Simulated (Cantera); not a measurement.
Cantera with NASA thermochemical tables; ideal gases at 1 bar, condensed phases pure. Values are per mole of reaction as written; species without (g) are pure solids or liquids, kept so even where they would boil at 1 bar.

### Question
Between 450 and 1050 K, where is each reaction favourable under standard conditions?
- 6 HCl(g) + 2 Fe ⇌ Fe2Cl6(g) + 3 H2(g)
- 3 HCl(g) + Fe ⇌ FeCl3 + 3 H(g)

### Answer
- 6 HCl(g) + 2 Fe ⇌ Fe2Cl6(g) + 3 H2(g): ΔG° is 9 kJ at 450 K and 142 kJ at 1050 K; it stays positive (K < 1). ΔH° is -89 kJ and ΔS° -221 J/K at 1050 K.
- 3 HCl(g) + Fe ⇌ FeCl3 + 3 H(g): ΔG° is 576 kJ at 450 K and 569 kJ at 1050 K; it stays positive (K < 1). ΔH° is 620 kJ and ΔS° 49 J/K at 1050 K.
